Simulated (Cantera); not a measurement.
# SiO2 + CO + CH4 (carbothermic reduction)

Charge: 1 mol SiO2, 0.57 mol CO, 2.5 mol CH4.

Cantera equilibrium calculation (NASA polynomials, part measured and part estimated; ideal gas, pure solids and liquids). Candidate condensed phases: C, C6H6, C7H8, C8H18, H2O, Si, SiC, SiO2; 123 gas species. Mutual solubility and eutectic melting of coexisting phases are not modelled. The tables hold silica as quartz up to 1696 K and as liquid above; real silica turns to tridymite and cristobalite and melts near 1996 K. Equilibrium is a limit: real reactors are often held back by kinetics, nucleation or transport.

### Question
Map the stable condensed phases over T = 1025, 1175, 1325, 1475, 1625, 1775, 1925, 2075, 2225 °C and P in Pa = 10, 42, 180, 750, 3200, 13000, 56000, 240000, 1000000.

### Answer
```
T in °C \ P in Pa
              10      42     180     750    3200   13000   56000  240000 1000000
   2225        A       A       B       B       C       C       C       C       C
   2075        B       B       B       C       C       C       C       C       C
   1925        B       B       C       C       C       C       C       C       C
   1775        C       C       C       C       C       C       C       C       D
   1625        C       C       C       C       C       C       C       D       D
   1475        C       C       C       C       C       C       D       E       F
   1325        C       C       C       C       D       D       E       F       F
   1175        C       C       D       D       E       F       F       F       F
   1025        D       D       E       F       F       F       F       F       F
```
A: gas only; B: C; C: SiC; D: SiC + SiO2; E: C + SiC + SiO2; F: C + SiO2.
